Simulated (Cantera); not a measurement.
A closed system holds: 1 mol TiCl4, 14 mol NH3, 56 mol N2, at 0.000400 bar.

These are equilibrium values from Cantera (NASA tables, ideal gas, pure condensed phases), not measurements of a reactor. Candidate condensed phases: NH4Cl, Ti, TiCl2, TiCl3, TiCl4, TiN; 17 gas species. The tables' values for TiCl2 are old estimates; treat these amounts as uncertain. TiN: taken at fixed stoichiometry. Equilibrium is a limit: real reactors are often held back by kinetics, nucleation or transport.

x: gas mole fraction; n: condensed amount in mol.

```json
[
 {"T (°C)": "802", "x N2": "0.731", "x H2": "0.222", "x HCl": "0.0468", "x H": "3.46e-7", "x Cl": "6.58e-8", "x TiCl2": "1.49e-9", "x TiCl": "<1e-12", "n TiN(s)": "1.000"},
 {"T (°C)": "877", "x N2": "0.731", "x H2": "0.222", "x HCl": "0.0468", "x H": "1.76e-6", "x Cl": "3.26e-7", "x TiCl2": "1.17e-8", "x TiCl": "<1e-12", "n TiN(s)": "0.999"},
 {"T (°C)": "952", "x N2": "0.731", "x H2": "0.222", "x HCl": "0.0468", "x H": "7.35e-6", "x Cl": "1.33e-6", "x TiCl2": "7.09e-8", "x TiCl": "<1e-12", "n TiN(s)": "0.999"},
 {"T (°C)": "1027", "x N2": "0.731", "x H2": "0.222", "x HCl": "0.0467", "x H": "2.61e-5", "x Cl": "4.63e-6", "x TiCl2": "3.48e-7", "x TiCl": "?", "n TiN(s)": "0.999"},
 {"T (°C)": "1102", "x N2": "0.731", "x H2": "0.222", "x HCl": "0.0467", "x H": "8.08e-5", "x Cl": "1.41e-5", "x TiCl2": "1.43e-6", "x TiCl": "?", "n TiN(s)": "0.998"},
 {"T (°C)": "1177", "x N2": "0.731", "x H2": "0.222", "x HCl": "0.0466", "x H": "0.000223", "x Cl": "3.81e-5", "x TiCl2": "5.06e-6", "x TiCl": "?", "n TiN(s)": "0.997"},
 {"T (°C)": "1252", "x N2": "0.731", "x H2": "0.222", "x HCl": "0.0465", "x H": "0.000557", "x Cl": "9.37e-5", "x TiCl2": "1.57e-5", "x TiCl": "?", "n TiN(s)": "0.995"},
 {"T (°C)": "1327", "x N2": "0.730", "x H2": "0.222", "x HCl": "0.0463", "x H": "0.00128", "x Cl": "0.000211", "x TiCl2": "4.36e-5", "x TiCl": "?", "n TiN(s)": "0.992"},
 {"T (°C)": "1402", "x N2": "0.730", "x H2": "0.221", "x HCl": "0.0459", "x H": "0.00273", "x Cl": "0.000442", "x TiCl2": "0.000109", "x TiCl": "?", "n TiN(s)": "0.985"},
 {"T (°C)": "1477", "x N2": "0.729", "x H2": "0.220", "x HCl": "0.0450", "x H": "0.00545", "x Cl": "0.000862", "x TiCl2": "0.000248", "x TiCl": "?", "n TiN(s)": "0.972"},
 {"T (°C)": "1552", "x N2": "0.727", "x H2": "0.217", "x HCl": "0.0436", "x H": "0.0103", "x Cl": "0.00157", "x TiCl2": "0.000511", "x TiCl": "?", "n TiN(s)": "0.946"},
 {"T (°C)": "1627", "x N2": "0.723", "x H2": "0.213", "x HCl": "0.0413", "x H": "0.0183", "x Cl": "0.00268", "x TiCl2": "0.000954", "x TiCl": "?", "n TiN(s)": "0.897"},
 {"T (°C)": "1702", "x N2": "0.718", "x H2": "0.207", "x HCl": "0.0377", "x H": "0.0311", "x Cl": "0.00424", "x TiCl2": "0.00159", "x TiCl": "?", "n TiN(s)": "0.802"}
]
```

Q: What belongs in the gaps?

A: 
- 1027, x TiCl: 7.81e-12
- 1102, x TiCl: 1.43e-10
- 1177, x TiCl: 1.94e-9
- 1252, x TiCl: 2.02e-8
- 1327, x TiCl: 1.68e-7
- 1402, x TiCl: 1.15e-6
- 1477, x TiCl: 6.57e-6
- 1552, x TiCl: 3.21e-5
- 1627, x TiCl: 0.000135
- 1702, x TiCl: 0.000495
